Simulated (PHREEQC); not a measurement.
0.03 mol of Pyrite (FeS2) reacts with 1 kg of water holding 11 mmol/kgw Na2SO4 at 25 °C by the database's rate law, with log area 1.6 (m² per mol), exponents 0.67, 0.5 (O2) and -0.11 (H+). Oxygen is held at 0.21 atm. No CO2 enters from the air. Precipitation was switched off in this run.

The numbers come from PHREEQC with the ion-association model, phreeqc.dat.

| time (s) | pH | dissolved Fe (mol/kgw) | dissolved S (mol/kgw) |
|---|---|---|---|
| 125000 | 4.15 | 4.86e-5 | 0.0111 |
| 250000 | 3.93 | 9.15e-5 | 0.0112 |
| 375000 | 3.81 | 0.000133 | 0.0113 |
| 500000 | 3.72 | 0.000173 | 0.0113 |
| 625000 | 3.66 | 0.000212 | 0.0114 |
| 750000 | 3.61 | 0.000251 | 0.0115 |
| 875000 | 3.56 | 0.000289 | 0.0116 |
| 1120000 | 3.49 | 0.000364 | 0.0117 |
| 1250000 | 3.46 | 0.000401 | 0.0118 |
| 1380000 | 3.43 | 0.000437 | 0.0119 |
| 1500000 | 3.40 | 0.000474 | 0.0119 |
| 1620000 | 3.38 | 0.000510 | 0.0120 |
| 1750000 | 3.36 | 0.000546 | 0.0121 |
| 1880000 | 3.34 | 0.000581 | 0.0122 |
| 2000000 | 3.32 | 0.000617 | 0.0122 |

Along this series the solution becomes supersaturated in solids that the run did not let form, among them Fe(OH)3(a).
